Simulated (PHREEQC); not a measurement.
Predominance of Pb at 10 °C: total Pb 0.0002 mol/kgw, in an inert sodium salt; pH is set by adding NaOH or an inert acid, and the ionic strength runs from 0.10 to 0.63 mol/kgw over the map. No CO2 enters from the air. The second axis is log10 of total S(6) in mol/kgw; Pb is present as Pb, under 0.21 atm of O2. The run lets Litharge, Anglesite, Larnakite precipitate or redissolve, and no other solid.  Each point names the form that holds most of the Pb.

All values are PHREEQC results (ion-association model, wateq4f.dat), not measurements.

```
log total S(6) | pH from 1 to 9 in steps of 0.5
  -0.9 | BBBBBBBBBBBBCCCCC
 -1.32 | BBBBBBBBBBBBCCCCC
 -1.73 | BBBBBBBBBBBBCCCCC
 -2.15 | BBBBBBBBBBBBCCCCC
 -2.57 | AABBBBBBBBBCCCCCC
 -2.98 | AAAAAAAAAAACCCCCC
  -3.4 | AAAAAAAAAAACCCCCC
 -3.82 | AAAAAAAAAAAACCCCC
 -4.23 | AAAAAAAAAAAAACCCC
 -4.65 | AAAAAAAAAAAAAAADD
 -5.07 | AAAAAAAAAAAAAAADD
 -5.48 | AAAAAAAAAAAAAAADD
  -5.9 | AAAAAAAAAAAAAAADD
```

Key: A = Pb+2, B = Anglesite (solid), C = Larnakite (solid), D = PbOH+.

Phases and species missing from the database can't appear, and slow reactions may keep a real system off this map. Constants without temperature data keep their 25 °C values here.
